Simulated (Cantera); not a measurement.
A freely propagating, adiabatic, planar premixed flame of C2H6 : O2 : N2 = 1 : 5.15 : 19.4 (molar parts), unburnt at 475 K and 10000 Pa; mixture-averaged transport, grid criteria slope 0.08 and curve 0.16, no radiation.

Detailed kinetics in Cantera: GRI-Mech 3.0 (53 species, 325 reactions). Burning velocities carry a grid error of a few per cent, more on coarse grids.

Question: Predict: laminar burning velocity; thermal thickness; peak x(CO); peak x(C2H4).

Answer: 
```
Item                         Result
------------------------  ---------
laminar burning velocity  87.9 cm/s
thermal thickness           3.05 mm
peak x(CO)                   0.0433
peak x(C2H4)                0.00299
```
